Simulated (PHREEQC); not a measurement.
H2SO4 is added in steps, without added water, to 1 kg of water holding 0.051 mol HF, 0.26 mol NH4F and 0.012 mol H2SiF6, at 20 °C. Oxygen alone is held at its pressure in air (log pO2 = -0.68). The system is closed to CO2. Nothing may precipitate in this run.

Base run: PHREEQC, ion-association model, wateq4f.dat. Each further column changes one thing. The table gives pH.

```
H2SO4 added (mol)  base  0.037 mol/kgw H3PO4 added  H2SiF6 from 0.012 to 0.0024 mol/kgw  NH4F left out  solids may form
-----------------  ----  -------------------------  -----------------------------------  -------------  ---------------
0                  3.70                       3.42                                 3.88           1.65             3.70
0.02125            3.38                       3.15                                 3.52           1.35             3.38
0.0425             3.11                       2.90                                 3.23           1.19             3.11
0.06375            2.85                       2.64                                 2.97           1.08             2.85
0.085              2.56                       2.36                                 2.70           0.99             2.56
0.1062             2.24                       2.06                                 2.40           0.92             2.24
0.1275             1.90                       1.79                                 2.06           0.86             1.90
0.1487             1.64                       1.57                                 1.76           0.81             1.64
0.17               1.45                       1.41                                 1.55           0.76             1.45
```

wateq4f.dat counts part of the HF as a dimer, H2F2, which phreeqc.dat doesn't know; its constant is uncertain. SiF6-2 is the database's only silicon fluoride. H3PO4, which wateq4f.dat lacks, is added to it with the constant of phreeqc.dat. Solids allowed in the column 'solids may form': SiO2(a).
